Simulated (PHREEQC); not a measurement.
# Acid mine or pickling water (model solution)

Synthetic water in mg/kgw, 25 °C, pH 3.89, pe 12.4:

```tsv
constituent	mg/kgw
Na	1760
K	26.2
Ca	205
Mg	9.52
Cl	473
S(6) as SO4	3560
O(0) (dissolved oxygen)	0.739
Al	0.56
Fe(3)	3.03
```

Valence states are taken as typed.

Equilibrium calculation in PHREEQC: ion-association model, phreeqc.dat.

### Question
Give the saturation index SI = log(IAP/K) of Gypsum (CaSO4:2H2O), Fe(OH)3(a) (Fe(OH)3), Al(OH)3(a) (Al(OH)3), Hematite (Fe2O3), Halite (NaCl), Jarosite-K (KFe3(SO4)2(OH)6), Goethite (FeOOH), before anything precipitates. Which could form?

### Answer
Gypsum -0.33; Fe(OH)3(a) -0.19; Al(OH)3(a) -5.64; Hematite +13.41; Halite -4.81; Jarosite-K +4.40; Goethite +5.70. Supersaturated: Hematite, Jarosite-K, Goethite. (pH 3.89.)
